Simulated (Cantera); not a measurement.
Input: 1 mol CH3F, 0.078 mol H2, at 2252 °C and 1.00 Torr.

Cantera equilibrium calculation (NASA polynomials, part measured and part estimated; ideal gas, pure solids and liquids). Candidate condensed phases: C, C6H6, C7H8, C8H18; 95 gas species. Rates play no part.

Base state: HF 0.390, H 0.371, H2 0.234, C2H2 (acetylene) 0.00281, F 0.00138, C3 0.000548, C2H 0.000337, C 0.000175 (mole fractions); condensed: C(graphite).

### Question
What changes in the equilibrium state with this change: temperature from 2252 °C to 2727 °C?

### Answer
| species | before | after |
|---|---|---|
| H | 0.371 | 0.596 |
| HF | 0.390 | 0.226 |
| C3 | 0.000548 | 0.0710 |
| H2 | 0.234 | 0.0190 |
| C2 | 5.07e-5 | 0.0107 |
| C | 0.000175 | 0.0255 |
| F | 0.00138 | 0.0440 |
| C4 | 3.76e-7 | 0.000161 |
| C5 | 1.82e-6 | 0.000586 |
| CF | 4.86e-5 | 0.00342 |
| CF2 | 2.42e-7 | 1.05e-5 |
| CH | 3.53e-6 | 5.77e-5 |
| C(graphite), mol | 0.979 | 0 |

### Question
What changes in the equilibrium state with this change: CH3F replaced by C2F6?

### Answer
| species | before | after |
|---|---|---|
| F | 0.00138 | 0.849 |
| CF2 | 2.42e-7 | 0.0918 |
| CF | 4.86e-5 | 0.0299 |
| H | 0.371 | 4.39e-5 |
| HF | 0.390 | 0.0283 |
| H2 | 0.234 | 3.26e-9 |
| C2H2 (acetylene) | 0.00281 | <1e-9 |
| CF3 | <1e-9 | 0.000244 |
| CF4 | <1e-9 | 9.73e-5 |
| C4H2 | 1.39e-5 | <1e-9 |
| C2F2 | <1e-9 | 1.04e-5 |
| C(graphite), mol | 0.979 | 1.32 |
The feed counts by its element totals alone.

### Question
What changes in the equilibrium state with this change: CH3F replaced by CH3Cl?

### Answer
```tsv
species	before	after
H	0.371	0.392
H2	0.234	0.260
Cl	0	0.177
HF	0.390	0
HCl	0	0.167
F	0.00138	0
CF	4.86e-5	0
C(graphite), mol	0.979	0.974
```
